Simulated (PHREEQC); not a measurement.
A solution holds 0.14 mol HF and 0.0002 mol NaH2PO4 per kg of water, at 20 °C. It is in equilibrium with CO2 at log p = -3.5 (atm). Otherwise closed; pH follows from the charge balance.

Model: ion-association model, phreeqc.dat, run in PHREEQC.

Precipitation was switched off in this run.

Question: Order these F species by the share of F that they hold, largest first: F-, HF2-, HF.

Answer: HF (88 %), F- (6.3 %), HF2- (5.7 %)

The pH is 1.94 and the ionic strength 0.0129 mol/kgw.
